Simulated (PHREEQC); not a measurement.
PHREEQC input (ion-association model, wateq4f.dat):

```
SOLUTION 1
  temp 20
  units mol/kgw
  pH 7 charge
  Cl 0.15
  Cd 0.061
  B 0.0015
END
```

Output (species under 1e-08 mol/kgw left out):

```
Initial solution 1.

-----------------------------Solution composition------------------------------

	Elements           Molality       Moles

	B                 1.500e-03   1.500e-03
	Cd                6.100e-02   6.100e-02
	Cl                1.500e-01   1.500e-01

----------------------------Description of solution----------------------------

                                       pH  =   1.637      Charge balance
                                       pe  =   4.000
                        Activity of water  =   0.997
                 Ionic strength (mol/kgw)  =   1.051e-01
                       Mass of water (kg)  =   1.000e+00
                 Total alkalinity (eq/kg)  =  -2.800e-02
                       Temperature (°C)  =  20.00
                  Electrical balance (eq)  =   3.704e-10
 Percent error, 100*(Cat-|An|)/(Cat+|An|)  =   0.00
                               Iterations  =   8
                                  Total H  = 1.110449e+02
                                  Total O  = 5.551072e+01

----------------------------Distribution of species----------------------------

                                               Log       Log       Log    mole V
   Species          Molality    Activity  Molality  Activity     Gamma  cm³/mol

   H+              2.800e-02   2.309e-02    -1.553    -1.637    -0.084      0.00
   H2O             5.551e+01   9.969e-01     1.744    -0.001     0.000     18.05
B             1.500e-03
   H3BO3           1.500e-03   1.537e-03    -2.824    -2.813     0.011     (0)
Cd            6.100e-02
   CdCl+           3.935e-02   3.070e-02    -1.405    -1.513    -0.108     (0)
   Cd+2            1.258e-02   4.660e-03    -1.900    -2.332    -0.432     (0)
   CdCl2           8.601e-03   8.812e-03    -2.065    -2.055     0.011     (0)
   CdCl3-          4.632e-04   3.613e-04    -3.334    -3.442    -0.108     (0)
Cl            1.500e-01
   Cl-             9.206e-02   7.016e-02    -1.036    -1.154    -0.118     (0)
   CdCl+           3.935e-02   3.070e-02    -1.405    -1.513    -0.108     (0)
   CdCl2           8.601e-03   8.812e-03    -2.065    -2.055     0.011     (0)
   CdCl3-          4.632e-04   3.613e-04    -3.334    -3.442    -0.108     (0)

------------------------------Saturation indices-------------------------------

  Phase               SI** log IAP   log K(293 K,   1 atm)

  Cd(BO2)2        -14.52     -4.68    9.84  Cd(BO2)2
  Cd(gamma)       -24.15    -10.33   13.82  Cd
  Cd(OH)2         -12.71      0.94   13.65  Cd(OH)2
  Cd(OH)2(a)      -13.05      0.94   13.99  Cd(OH)2
  CdCl2            -4.02     -4.64   -0.62  CdCl2
  CdCl2:2.5H2O     -2.68     -4.64   -1.96  CdCl2:2.5H2O
  CdCl2:H2O        -2.95     -4.64   -1.69  CdCl2:H2O
  CdMetal         -24.05    -10.33   13.72  Cd
  CdOHCl           -5.46     -1.85    3.61  CdOHCl
  H2(g)           -11.27    -14.40   -3.13  H2
  H2O(g)           -1.64     -0.00    1.64  H2O
  Monteponite     -13.14      0.94   14.08  CdO
  O2(g)           -62.37    -65.22   -2.85  O2

**For a gas, SI = log10(fugacity). Fugacity = pressure * phi / 1 atm.
  For ideal gases, phi = 1.
```

No solid was allowed to form. Rows of some solids may be left out of the saturation table. The pe isn't typed and stays at its default of 4, so the indices of metals, sulfur and redox gases mean little.
